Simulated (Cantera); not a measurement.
**Stirred combustor or abatement burner**

A perfectly stirred reactor is fed with CH4 : O2 : N2 = 1 : 1.54 : 6.62 (molar parts), equivalence ratio 1.3, at 10.0 bar; it is adiabatic with a 525 K inlet, and is followed from long to short residence time, starting on the burning branch (τ in s: 0.038, 0.019, 0.0094, 0.0047, 0.0023, 0.0012, 0.00058, 0.00029, 0.00015, 7.3e-05, 3.6e-05).

Detailed kinetics in Cantera: GRI-Mech 3.0 (53 species, 325 reactions).

| τ (s) | T (K) | x CH4 | x O2 | x CH2CO | x H2O | x NO | x H2O2 |
|---|---|---|---|---|---|---|---|
| 0.038 | 2100 | 0.000309 | 0.000100 | 4.41e-7 | 0.168 | 6.63e-5 | 6.49e-9 |
| 0.019 | 2100 | 0.000526 | 0.000191 | 9.90e-7 | 0.168 | 7.32e-5 | 1.13e-8 |
| 0.0094 | 2100 | 0.000850 | 0.000365 | 2.21e-6 | 0.169 | 7.45e-5 | 2.08e-8 |
| 0.0047 | 2098 | 0.00127 | 0.000678 | 4.65e-6 | 0.169 | 7.00e-5 | 3.89e-8 |
| 0.0023 | 2094 | 0.00180 | 0.00126 | 9.39e-6 | 0.169 | 6.11e-5 | 7.53e-8 |
| 0.0012 | 2085 | 0.00238 | 0.00216 | 1.70e-5 | 0.169 | 5.07e-5 | 1.39e-7 |
| 0.00058 | 2067 | 0.00318 | 0.00396 | 3.19e-5 | 0.169 | 3.71e-5 | 2.82e-7 |
| 0.00029 | 2031 | 0.00441 | 0.00730 | 6.02e-5 | 0.167 | 2.16e-5 | 5.87e-7 |
| 0.00015 | 1924 | 0.00802 | 0.0173 | 0.000162 | 0.160 | 4.38e-6 | 1.52e-6 |
| 7.3e-5 | 525 | 0.109 | 0.168 | <1e-12 | <1e-12 | <1e-12 | <1e-12 |
| 3.6e-5 | 525 | 0.109 | 0.168 | <1e-12 | <1e-12 | <1e-12 | <1e-12 |
x: mole fraction; the columns are a selection and need not sum to one.
